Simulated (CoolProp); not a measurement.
50 sccm (0 °C, 1 atm) of nitrogen bubbles through liquid n-dodecane at 367.8 K and leaves saturated at a total pressure of 0.00965 MPa (ideal gas phase). Each further row changes one setting.

Values from CoolProp's reference Helmholtz-energy equation of state, Lemmon 2004. It is a short technical equation, of lower accuracy than the large ones.

```csv
case,vapour pressure (kPa),mole fraction of vapour,delivery (mg/min),delivery (sccm),change of delivery for a bath 1 K warmer (%)
as stated,1.57,0.162,73.6,9.68,6.0
bath temperature 372.8 K,___,0.207,___,13.0,___
total pressure 0.0193 MPa,1.57,0.0811,33.6,4.41,5.5
```

Some entries are withheld; supply them.


- bath temperature 372.8 K, vapour pressure (kPa): 1.99
- bath temperature 372.8 K, delivery (mg/min): 98.9
- bath temperature 372.8 K, change of delivery for a bath 1 K warmer (%): 6.2
